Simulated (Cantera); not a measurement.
# Reactions in the system C-H-K-O

Source: NASA polynomial tables (part measured, part estimated), evaluated in Cantera. Values are per mole of reaction as written; species without (g) are pure solids or liquids, kept so even where they would boil at 1 bar.

3 C2H6(g) + 2 K2CO3 ⇌ 3 C2H2(g) + 4 KOH + 2 CH3OH(g)

| T (K) | ΔH° (kJ) | ΔS° (J/K) | ΔG° (kJ) | log10 K | condensed phases |
|---|---|---|---|---|---|
| 1023 | 1226.5 | 568.2 | 645.3 | -32.95 | K2CO3(s), KOH(l) |
| 1073 | 1224.5 | 566.2 | 616.9 | -30.03 | K2CO3(s), KOH(l) |
| 1123 | 1221.8 | 563.8 | 588.6 | -27.38 | K2CO3(s), KOH(l) |
| 1173 | 1218.7 | 561.1 | 560.5 | -24.96 | K2CO3(s), KOH(l) |
| 1223 | 1159.6 | 510.8 | 534.8 | -22.84 | K2CO3(l), KOH(l) |
| 1273 | 1155.7 | 507.7 | 509.4 | -20.90 | K2CO3(l), KOH(l) |
| 1323 | 1151.7 | 504.6 | 484.1 | -19.11 | K2CO3(l), KOH(l) |
| 1373 | 1147.6 | 501.6 | 458.9 | -17.46 | K2CO3(l), KOH(l) |
| 1423 | 1143.5 | 498.7 | 433.9 | -15.93 | K2CO3(l), KOH(l) |
